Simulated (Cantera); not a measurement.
An isothermal, constant-pressure homogeneous reactor starts with C2H4 : O2 : N2 = 0.03 : 0.0021 : 1 (molar parts), equivalence ratio 43, at 1298 K and 2.50 bar. Integrator tolerance rtol = 1e-08.

Computed with Cantera and GRI-Mech 3.0 (53 species, 325 reactions). GRI-Mech 3.0 was tuned for natural gas; its chemistry of ethylene as a main component is partial and can be far from experiment. GRI-Mech 3.0 stops at C3 and has no aromatics, soot or wall deposition, so with more carbon than oxygen in the feed, carbon stays in small species such as C2H2 where larger ones or solid carbon would form.

Question: What does this change do: temperature 1298 to 1500 K?

Answer: 
```csv
quantity,before,after
x(C2H4) at 6.00 s,0.00335 (gas-phase equilibrium 0.000970),0.000475 (gas-phase equilibrium 0.000132)
x(O2) at 6.00 s,<1e-12 (gas-phase equilibrium <1e-12),<1e-12 (gas-phase equilibrium <1e-12)
x(CO2) at 6.00 s,3.32e-5 (gas-phase equilibrium 2.70e-10),2.34e-5 (gas-phase equilibrium 1.61e-10)
x(CH2) at 6.00 s,4.40e-12 (gas-phase equilibrium 1.69e-12),1.56e-10 (gas-phase equilibrium 6.11e-11)
x(CO) at 6.00 s,0.00341 (gas-phase equilibrium 0.00397),0.00347 (gas-phase equilibrium 0.00395)
x(C2H) at 6.00 s,9.05e-11 (gas-phase equilibrium 1.39e-11),3.27e-9 (gas-phase equilibrium 8.11e-10)
```

Question: What does this change do: C2H4 0.03 to 0.12 parts?

Answer: 
| quantity | before | after |
|---|---|---|
| x(C2H4) at 6.00 s | 0.00335 (gas-phase equilibrium 0.000970) | 0.0202 (gas-phase equilibrium 0.00997) |
| x(O2) at 6.00 s | <1e-12 (gas-phase equilibrium <1e-12) | <1e-12 (gas-phase equilibrium <1e-12) |
| x(CO2) at 6.00 s | 3.32e-5 (gas-phase equilibrium 2.70e-10) | 9.34e-6 (gas-phase equilibrium 1.24e-10) |
| x(CH2) at 6.00 s | 4.40e-12 (gas-phase equilibrium 1.69e-12) | 1.18e-11 (gas-phase equilibrium 5.42e-12) |
| x(CO) at 6.00 s | 0.00341 (gas-phase equilibrium 0.00397) | 0.00327 (gas-phase equilibrium 0.00353) |
| x(C2H) at 6.00 s | 9.05e-11 (gas-phase equilibrium 1.39e-11) | 1.74e-10 (gas-phase equilibrium 5.63e-11) |
